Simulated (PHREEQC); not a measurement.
Predominance of Mn at 25 °C: total Mn 0.0003 mol/kgw, in an inert sodium salt; pH is set by adding NaOH or an inert acid, and the ionic strength runs from 0.0027 to 0.53 mol/kgw over the map. No CO2 enters from the air. The second axis is log10 of total C(4) in mol/kgw; Mn is present as Mn(2), closed to oxygen. Solids allowed: Rhodochrosite, Pyrochroite. Others were left out.  Each point names the form that holds most of the Mn.

Computed with PHREEQC (ion-association model, wateq4f.dat).

Question: At log total C(4) = -1.83, how does the predominant form change with pH (grid from 4 to 13, step 0.56)?

Answer: Mn+2 at pH 4 to 5.69; Rhodochrosite (solid) at pH 6.25 to 11.88; Pyrochroite (solid) at pH 12.44 to 13.

Question: At log total C(4) = -4.33, how does the predominant form change with pH (grid from 4 to 13, step 0.56)?

Answer: Mn+2 at pH 4 to 9.06; Pyrochroite (solid) at pH 9.62 to 13.

Phases and species missing from the database can't appear, and slow reactions may keep a real system off this map.
